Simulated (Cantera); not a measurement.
Cantera with NASA thermochemical tables; ideal gases at 1 bar, condensed phases pure. Values are per mole of reaction as written; species without (g) are pure solids or liquids, kept so even where they would boil at 1 bar.

Q: Between 1298 and 2498 K, where is each reaction favourable under standard conditions?
- 2 NO₂(g) + 2 Zr ⇌ N₂(g) + 2 ZrO₂

A: 
- 2 NO₂(g) + 2 Zr ⇌ N₂(g) + 2 ZrO₂: ΔG° is -1937 kJ at 1298 K and -1653 kJ at 2498 K; it stays negative (K > 1). ΔH° is -2280 kJ and ΔS° -251 J/K at 2498 K.
